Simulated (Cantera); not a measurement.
## Stirred combustor or abatement burner

A perfectly stirred reactor is fed with 7.13 % C2H4, 19.5 % O2, 73.4 % N2, at 1.18 atm; it is adiabatic with a 350 K inlet, and is followed from long to short residence time, starting on the burning branch (τ in s: 0.2, 0.07, 0.025, 0.0089, 0.0032, 0.0011, 0.0004, 0.00014, 5.1e-05, 1.8e-05, 6.4e-06).

Cantera simulation using GRI-Mech 3.0 (53 species, 325 reactions); the numbers are that mechanism's predictions, not measurements. GRI-Mech 3.0 was tuned for natural gas; its chemistry of ethylene as a main component is partial and can be far from experiment.

```json
[
 {"τ (s)": "0.20", "T (K)": "2411", "x C2H4": "3.99e-7", "x O2": "0.00331", "x N2O": "1.37e-7", "x HO2": "6.13e-7", "x O": "0.000533"},
 {"τ (s)": "0.070", "T (K)": "2402", "x C2H4": "1.06e-6", "x O2": "0.00383", "x N2O": "1.44e-7", "x HO2": "7.01e-7", "x O": "0.000626"},
 {"τ (s)": "0.025", "T (K)": "2381", "x C2H4": "2.60e-6", "x O2": "0.00489", "x N2O": "1.48e-7", "x HO2": "8.83e-7", "x O": "0.000840"},
 {"τ (s)": "0.0089", "T (K)": "2342", "x C2H4": "5.94e-6", "x O2": "0.00677", "x N2O": "1.42e-7", "x HO2": "1.22e-6", "x O": "0.00128"},
 {"τ (s)": "0.0032", "T (K)": "2281", "x C2H4": "1.29e-5", "x O2": "0.00948", "x N2O": "1.27e-7", "x HO2": "1.82e-6", "x O": "0.00207"},
 {"τ (s)": "0.0011", "T (K)": "2198", "x C2H4": "2.92e-5", "x O2": "0.0129", "x N2O": "1.14e-7", "x HO2": "2.86e-6", "x O": "0.00328"},
 {"τ (s)": "0.00040", "T (K)": "2111", "x C2H4": "6.76e-5", "x O2": "0.0164", "x N2O": "1.06e-7", "x HO2": "4.41e-6", "x O": "0.00460"},
 {"τ (s)": "0.00014", "T (K)": "2019", "x C2H4": "0.000182", "x O2": "0.0209", "x N2O": "1.00e-7", "x HO2": "7.18e-6", "x O": "0.00564"},
 {"τ (s)": "5.1e-5", "T (K)": "1915", "x C2H4": "0.000593", "x O2": "0.0291", "x N2O": "9.28e-8", "x HO2": "1.52e-5", "x O": "0.00541"},
 {"τ (s)": "1.8e-5", "T (K)": "350", "x C2H4": "0.0713", "x O2": "0.195", "x N2O": "<1e-12", "x HO2": "<1e-12", "x O": "<1e-12"},
 {"τ (s)": "6.4e-6", "T (K)": "350", "x C2H4": "0.0713", "x O2": "0.195", "x N2O": "<1e-12", "x HO2": "<1e-12", "x O": "<1e-12"}
]
```
x: mole fraction; the columns are a selection and need not sum to one.
